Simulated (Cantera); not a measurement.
## Reactions in the system H-N-O-Zr

Source: NASA polynomial tables (part measured, part estimated), evaluated in Cantera. Values are per mole of reaction as written; species without (g) are pure solids or liquids, kept so even where they would boil at 1 bar. ZrN: taken at fixed stoichiometry.

3 ZrO₂ + 2 NH₃(g) = 3 H₂O₂(g) + 2 ZrN + Zr

```tsv
T (K)	ΔH° (kJ)	ΔS° (J/K)	ΔG° (kJ)	log10 K	condensed phases
300	2244.8	283.6	2159.8	-376.04	ZrO₂(monoclinic), ZrN(s), Zr(α)
2075	2213.1	250.8	1692.7	-42.61	ZrO₂(tetragonal), ZrN(s), Zr(β)
2125	2213.7	251.1	1680.1	-41.30	ZrO₂(tetragonal), ZrN(s), Zr(β)
2175	2235.6	261.4	1667.1	-40.04	ZrO₂(tetragonal), ZrN(s), Zr(l)
2225	2236.5	261.8	1654.0	-38.83	ZrO₂(tetragonal), ZrN(s), Zr(l)
2275	2237.6	262.3	1640.9	-37.67	ZrO₂(tetragonal), ZrN(s), Zr(l)
2325	2238.6	262.7	1627.8	-36.57	ZrO₂(tetragonal), ZrN(s), Zr(l)
2375	2239.8	263.2	1614.6	-35.51	ZrO₂(tetragonal), ZrN(s), Zr(l)
2425	2240.9	263.7	1601.5	-34.49	ZrO₂(tetragonal), ZrN(s), Zr(l)
2475	2242.1	264.2	1588.3	-33.52	ZrO₂(tetragonal), ZrN(s), Zr(l)
2525	2243.3	264.7	1575.0	-32.58	ZrO₂(tetragonal), ZrN(s), Zr(l)
2575	2244.6	265.2	1561.8	-31.68	ZrO₂(tetragonal), ZrN(s), Zr(l)
```

3 Zr + 4 NO₂(g) = 2 N₂O(g) + 3 ZrO₂

| T (K) | ΔH° (kJ) | ΔS° (J/K) | ΔG° (kJ) | log10 K | condensed phases |
|---|---|---|---|---|---|
| 300 | -3265.9 | -486.0 | -3120.1 | 543.25 | Zr(α), ZrO₂(monoclinic) |
| 2075 | -3204.5 | -418.9 | -2335.2 | 58.78 | Zr(β), ZrO₂(tetragonal) |
| 2125 | -3204.2 | -418.8 | -2314.3 | 56.89 | Zr(β), ZrO₂(tetragonal) |
| 2175 | -3267.7 | -448.6 | -2291.9 | 55.04 | Zr(l), ZrO₂(tetragonal) |
| 2225 | -3268.3 | -448.9 | -2269.4 | 53.28 | Zr(l), ZrO₂(tetragonal) |
| 2275 | -3269.1 | -449.3 | -2247.0 | 51.59 | Zr(l), ZrO₂(tetragonal) |
| 2325 | -3269.8 | -449.6 | -2224.5 | 49.98 | Zr(l), ZrO₂(tetragonal) |
| 2375 | -3270.6 | -449.9 | -2202.0 | 48.43 | Zr(l), ZrO₂(tetragonal) |
| 2425 | -3271.3 | -450.2 | -2179.5 | 46.95 | Zr(l), ZrO₂(tetragonal) |
| 2475 | -3272.1 | -450.6 | -2157.0 | 45.52 | Zr(l), ZrO₂(tetragonal) |
| 2525 | -3272.9 | -450.9 | -2134.5 | 44.16 | Zr(l), ZrO₂(tetragonal) |
| 2575 | -3273.8 | -451.2 | -2111.9 | 42.84 | Zr(l), ZrO₂(tetragonal) |
